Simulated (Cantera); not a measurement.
Feed: 1 mol Si, 0.63 mol Br2, 1.2 mol H2, at 10.0 Torr.

Cantera equilibrium calculation (NASA polynomials, part measured and part estimated; ideal gas, pure solids and liquids). Candidate condensed phases: Br2, Si; 19 gas species. The tables' values for SiBr3, SiBr are old estimates; treat these amounts as uncertain. The numbers say what is thermodynamically allowed, not how fast it happens.

x: gas mole fraction; n: condensed amount in mol.

| T (K) | x H2 | x HBr | x SiBr2 | x SiBr4 | x SiBr3 | n Si(s) |
|---|---|---|---|---|---|---|
| 750 | 0.786 | 0.00525 | 1.59e-5 | 0.201 | 3.16e-5 | 0.684 |
| 825 | 0.780 | 0.0135 | 0.000145 | 0.198 | 0.000151 | 0.687 |
| 900 | 0.769 | 0.0291 | 0.000895 | 0.192 | 0.000545 | 0.692 |
| 975 | 0.749 | 0.0551 | 0.00409 | 0.182 | 0.00158 | 0.699 |
| 1050 | 0.719 | 0.0925 | 0.0145 | 0.163 | 0.00372 | 0.705 |
| 1125 | 0.676 | 0.139 | 0.0407 | 0.131 | 0.00715 | 0.702 |
| 1200 | 0.624 | 0.184 | 0.0893 | 0.0864 | 0.0106 | 0.681 |
| 1275 | 0.579 | 0.215 | 0.148 | 0.0418 | 0.0115 | 0.643 |
| 1350 | 0.555 | 0.227 | … | … | 0.00923 | 0.611 |
| 1425 | 0.547 | 0.227 | 0.212 | … | 0.00631 | 0.593 |
| 1500 | 0.545 | 0.222 | 0.222 | 0.00148 | 0.00416 | 0.584 |

### Question
Some entries are withheld; supply them.

### Answer

- 1350, x SiBr2: 0.191
- 1350, x SiBr4: 0.0149
- 1425, x SiBr4: 0.00464
